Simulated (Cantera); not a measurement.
## Sublimation and decomposition of ceramics: TiN + C + N₂

Input: 1 mol TiN, 0.28 mol C, 0.059 mol N₂, held at 2475 K and 101000 Pa.

Cantera equilibrium calculation (NASA polynomials, part measured and part estimated; ideal gas, pure solids and liquids). Candidate condensed phases: C, Ti, TiC, TiN; 13 gas species. Mutual solubility and eutectic melting of coexisting phases are not modelled. TiN, TiC: taken at fixed stoichiometry. Condensed phases not in the tables: solid solutions among these carbides, nitrides and lower oxides. Rates play no part.

| Item | Result |
|---|---|
| x(N₂) | 1.000 |
| x(Ti) | 1.05e-5 |
| x(CN) | 9.76e-6 |
| n(TiC(s)) | 0.280 mol |
| n(TiN(s)) | 0.720 mol |
| gas amount | 0.1990 mol |
| log10 activity of C(graphite) (absent) | -0.93 |
| log10 activity of Ti(l) (absent) | -2.14 |
